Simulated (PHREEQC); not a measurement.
Part of a PHREEQC output (ion-association model, wateq4f.dat) (species under 1e-09 mol/kgw left out):

```
Initial solution 1.

-----------------------------Solution composition------------------------------

	Elements           Molality       Moles

	B                 3.780e-04   3.780e-04
	Li                1.300e-03   1.300e-03

----------------------------Description of solution----------------------------

                                       pH  =  10.950      Charge balance
                                       pe  =   4.000
                        Activity of water  =   1.000
                 Ionic strength (mol/kgw)  =   1.300e-03
                       Mass of water (kg)  =   1.000e+00
                 Total alkalinity (eq/kg)  =   1.300e-03
                       Temperature (°C)  =  25.00
                  Electrical balance (eq)  =  -1.603e-14
 Percent error, 100*(Cat-|An|)/(Cat+|An|)  =  -0.00
                               Iterations  =   7
                                  Total H  = 1.110141e+02
                                  Total O  = 5.550828e+01

----------------------------Distribution of species----------------------------

                                               Log       Log       Log    mole V
   Species          Molality    Activity  Molality  Activity     Gamma  cm³/mol

   OH-             9.289e-04   8.919e-04    -3.032    -3.050    -0.018     (0)
   H2O             5.551e+01   1.000e+00     1.744    -0.000     0.000     18.07
B             3.780e-04
   H2BO3-          3.711e-04   3.561e-04    -3.431    -3.448    -0.018     (0)
   H3BO3           6.943e-06   6.945e-06    -5.158    -5.158     0.000     (0)
Li            1.300e-03
   Li+             1.300e-03   1.250e-03    -2.886    -2.903    -0.017     (0)

------------------------------Saturation indices-------------------------------

  Phase               SI** log IAP   log K(298 K,   1 atm)

  H2(g)           -29.90    -33.05   -3.15  H2
  H2O(g)           -1.51     -0.00    1.51  H2O
  O2(g)           -23.39    -26.28   -2.89  O2

**For a gas, SI = log10(fugacity). Fugacity = pressure * phi / 1 atm.
  For ideal gases, phi = 1.
```

Task: What share of the B does its main species hold, and what mean charge does dissolved B carry?

Result: H2BO3- holds 98 % of the B; over all its species the charge per B is -0.98.

Precipitation was switched off in this run. Rows of some solids may be left out of the saturation table. The pe isn't typed and stays at its default of 4, so the indices of metals, sulfur and redox gases mean little.
